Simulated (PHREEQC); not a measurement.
Part of a PHREEQC output (ion-association model, phreeqc.dat) (species under 1e-09 mol/kgw left out):

```
Initial solution 1.

-----------------------------Solution composition------------------------------

	Elements           Molality       Moles

	K                 6.600e-04   6.600e-04
	Na                4.300e-03   4.300e-03
	P                 2.200e-04   2.200e-04

----------------------------Description of solution----------------------------

                                       pH  =  11.611      Charge balance
                                       pe  =   4.000
    Specific Conductance (µS/cm,  25°C)  = 1113
                        Density (g/cm³)  =   0.99728
                               Volume (L)  =   1.00295
                        Activity of water  =   1.000
                 Ionic strength (mol/kgw)  =   5.272e-03
                       Mass of water (kg)  =   1.000e+00
                 Total alkalinity (eq/kg)  =   4.740e-03
                       Temperature (°C)  =  25.00
                  Electrical balance (eq)  =  -7.210e-17
 Percent error, 100*(Cat-|An|)/(Cat+|An|)  =  -0.00
                               Iterations  =   9
                                  Total H  = 1.110171e+02
                                  Total O  = 5.551157e+01

----------------------------Distribution of species----------------------------

                                               Log       Log       Log    mole V
   Species          Molality    Activity  Molality  Activity     Gamma  cm³/mol

   OH-             4.473e-03   4.134e-03    -2.349    -2.384    -0.034     -4.06
   H2O             5.551e+01   9.998e-01     1.744    -0.000     0.000     18.07
K             6.600e-04
   K+              6.598e-04   6.100e-04    -3.181    -3.215    -0.034      9.04
   KHPO4-          1.625e-07   1.506e-07    -6.789    -6.822    -0.033     38.16
Na            4.300e-03
   Na+             4.299e-03   3.982e-03    -2.367    -2.400    -0.033     -1.42
   NaHPO4-         1.060e-06   9.832e-07    -5.975    -6.007    -0.033     33.83
P             2.200e-04
   HPO4-2          1.718e-04   1.267e-04    -3.765    -3.897    -0.132      6.86
   PO4-3           4.700e-05   2.333e-05    -4.328    -4.632    -0.304    -22.90
   NaHPO4-         1.060e-06   9.832e-07    -5.975    -6.007    -0.033     33.83
   KHPO4-          1.625e-07   1.506e-07    -6.789    -6.822    -0.033     38.16
   H2PO4-          5.385e-09   4.993e-09    -8.269    -8.302    -0.033     33.25

------------------------------Saturation indices-------------------------------

  Phase               SI** log IAP   log K(298 K,   1 atm)

  H2(g)           -31.27    -34.37   -3.10  H2
  H2O(g)           -1.50     -0.00    1.50  H2O
  O2(g)           -20.74    -23.64   -2.89  O2

**For a gas, SI = log10(fugacity). Fugacity = pressure * phi / 1 atm.
  For ideal gases, phi = 1.
```

### Question
What share of the P does its main species hold, and what mean charge does dissolved P carry?

### Answer
HPO4-2 holds 78 % of the P; over all its species the charge per P is -2.21.

Precipitation was switched off in this run. Rows of some solids may be left out of the saturation table. The pe isn't typed and stays at its default of 4, so the indices of metals, sulfur and redox gases mean little.
